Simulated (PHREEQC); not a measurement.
Make-up at 25 °C: 0.077 mol/kgw RbCl and 0.093 mol/kgw NaAsO2. Closed to the air; pH follows from the charge balance.

Model: ion-association model, wateq4f.dat, run in PHREEQC.

Each row changes one thing in this solution. Precipitation was switched off in this run.

```json
[
 {"case": "as made", "pH": "10.91", "ionic strength (mol/kgw)": "0.170"},
 {"case": "NaAsO2 from 0.093 to 0.0837 mol/kgw", "pH": "10.89", "ionic strength (mol/kgw)": "0.161"},
 {"case": "0.0038 mol/kgw CO2 added", "pH": "10.13", "ionic strength (mol/kgw)": "0.171"},
 {"case": "RbCl from 0.077 to 0.0077 mol/kgw", "pH": "10.93", "ionic strength (mol/kgw)": "0.101"},
 {"case": "NaAsO2 left out", "pH": "6.99", "ionic strength (mol/kgw)": "0.0770"},
 {"case": "temperature from 25 to 75 °C", "pH": "9.91", "ionic strength (mol/kgw)": "0.170"}
]
```

At this temperature some constants are extrapolated from 25 °C, and those without enthalpy data are left unchanged.
